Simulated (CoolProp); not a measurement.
A single-stage vapour-compression cycle with the fluid: evaporating at 262.15 K (dew point), condensing at 329.15 K (bubble point), superheat 2 K, subcooling 5 K, compressor efficiency 0.7, no pressure losses. The same conditions are run with several fluids, on thermodynamics alone (safety and materials aside).

Values from CoolProp's reference Helmholtz-energy equation of state of each fluid (vinyl chloride: Thol 2022; carbonyl sulfide: Lemmon 2006; R125: Lemmon 2005; R124: de Vries 1995; R143a: Lemmon and Jacobsen 2000; R1234yf: Lemmon 2022).

```tsv
fluid	cooling COP	pressure ratio	discharge temperature (K)	refrigerating effect (kJ/kg)	volumetric capacity (kJ/m³)
vinyl chloride	2.22	7.96	399.9	260	868
carbonyl sulfide	2.05	5.57	413.3	197	2700
R125	1.42	6.23	344.3	57.8	1670
R124	1.96	8.57	344.0	96.8	663
R143a	1.65	6.08	353.5	98.9	1870
R1234yf	1.75	7.01	339.0	86.5	1040
```
